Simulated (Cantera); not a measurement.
Carbon deposition, reforming and gasification: CH3OH + NH3 + H2

Feed: 1 mol CH3OH, 0.54 mol NH3, 13 mol H2, equilibrated at 51.0 bar.

Cantera equilibrium calculation (NASA polynomials, part measured and part estimated; ideal gas, pure solids and liquids). Candidate condensed phases: C, C6H6, C7H8, C8H18, H2O; 136 gas species. The ideal-gas law is rough above about 30 bar. Rates play no part.

From 327 °C to 2727 °C nothing is condensed. The main C-bearing gas is CH4 at 327 °C and CO at 2727 °C.

| T (°C) | log p H2 | log p H2O | log p CH4 | log p CO | log p NH3 | log p H | log p N2 |
|---|---|---|---|---|---|---|---|
| 327 | 1.62 | 0.54 | 0.54 | -10.07 | 0.26 | <-10 | -1.58 |
| 527 | 1.63 | 0.53 | 0.53 | -5.33 | -0.19 | <-10 | -0.22 |
| 727 | 1.64 | 0.53 | 0.53 | -2.42 | -0.82 | -7.83 | -0.08 |
| 927 | 1.64 | 0.48 | 0.49 | -0.56 | -1.29 | -5.88 | -0.06 |
| 1127 | 1.66 | 0.19 | 0.19 | 0.20 | -1.62 | -4.48 | -0.07 |
| 1327 | 1.67 | -0.23 | -0.22 | 0.39 | -1.87 | -3.43 | -0.09 |
| 1527 | 1.67 | -0.60 | -0.60 | 0.44 | -2.07 | -2.61 | -0.09 |
| 1727 | 1.67 | -0.89 | -0.94 | 0.46 | -2.24 | -1.95 | -0.10 |
| 1927 | 1.67 | -1.10 | -1.24 | 0.46 | -2.37 | -1.41 | -0.10 |
| 2127 | 1.67 | -1.22 | -1.54 | 0.47 | -2.48 | -0.96 | -0.10 |
| 2327 | 1.67 | -1.29 | -1.84 | 0.47 | -2.57 | -0.58 | -0.10 |
| 2527 | 1.67 | -1.32 | -2.11 | 0.47 | -2.65 | -0.25 | -0.11 |
| 2727 | 1.66 | -1.34 | -2.37 | 0.46 | -2.73 | 0.03 | -0.11 |
log p: log10 of the partial pressure in bar; nothing condenses.
